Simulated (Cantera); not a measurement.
Input (Python, Cantera):

```python
import numpy as np
import cantera as ct

gas = ct.Solution("gri30.yaml")
gas.TP = 300, 100000
flame = ct.CounterflowDiffusionFlame(gas, width=0.02)
flame.fuel_inlet.X, flame.fuel_inlet.T = {'C2H4': 1}, 400
flame.oxidizer_inlet.X, flame.oxidizer_inlet.T = {'O2': 0.28, 'N2': 0.72}, 475
flame.set_refine_criteria(ratio=3, slope=0.12, curve=0.24, prune=0.03)
show = ['OH', 'H', 'NO', 'CO', 'C2H2']

rows = []
print(f"{'mdot':>8s}{'a_max':>10s}{'a_mean':>10s}{'Tmax/K':>9s}" + "".join(f"{s:>11s}" for s in show) + "   (peak mole fractions)")
for i, mdot in enumerate([0.25, 0.35, 0.48, 0.66, 0.91, 1.3, 1.7, 2.4, 3.3]):  # kg/m2/s on the oxidiser side
    flame.oxidizer_inlet.mdot, flame.fuel_inlet.mdot = mdot, 1.1 * mdot
    flame.solve(loglevel=0, auto=(i == 0))
    if flame.T.max() < max(400, 475) + 100:
        print(f"{mdot:8.3g}  no burning solution found from the previous one")
        break
    dT = np.abs(np.gradient(flame.T, flame.grid))
    rows.append([flame.strain_rate("max"), flame.strain_rate("mean"), flame.T.max(),
                 *(flame.X[gas.species_index(s)].max() for s in show), max(dT[0], dT[-1]) / dT.max()])
    print(f"{mdot:8.3g}{rows[-1][0]:10.1f}{rows[-1][1]:10.1f}{rows[-1][2]:9.1f}" + "".join(f"{x:11.3e}" for x in rows[-1][3:-1]))
```

Output:

```
    mdot     a_max    a_mean   Tmax/K         OH          H         NO         CO       C2H2   (peak mole fractions)
    0.25     234.3      33.2   2493.2  1.668e-02  8.112e-03  1.080e-03  1.645e-01  1.099e-01
    0.35     317.4      46.5   2474.2  1.670e-02  8.480e-03  9.436e-04  1.610e-01  1.099e-01
    0.48     423.0      63.8   2457.1  1.661e-02  8.812e-03  8.442e-04  1.573e-01  1.098e-01
    0.66     566.3      87.8   2442.0  1.652e-02  9.172e-03  7.698e-04  1.539e-01  1.096e-01
    0.91     761.3     121.0   2427.0  1.637e-02  9.554e-03  7.071e-04  1.506e-01  1.092e-01
     1.3    1059.3     172.9   2412.3  1.625e-02  1.003e-02  6.486e-04  1.473e-01  1.088e-01
     1.7    1357.9     226.1   2398.5  1.605e-02  1.035e-02  6.026e-04  1.448e-01  1.081e-01
     2.4    1868.1     319.2   2378.6  1.572e-02  1.073e-02  5.411e-04  1.416e-01  1.070e-01
     3.3    2508.3     438.9   2359.4  1.538e-02  1.106e-02  4.830e-04  1.390e-01  1.059e-01
```

Cantera simulation using GRI-Mech 3.0 (53 species, 325 reactions); the numbers are that mechanism's predictions, not measurements. GRI-Mech 3.0 was tuned for natural gas; its chemistry of ethylene as a main component is partial and can be far from experiment. GRI-Mech 3.0 has no aromatics or soot, which form on the fuel side of real flames. The maximum strain rate includes the flame's own expansion and is several times the mean.
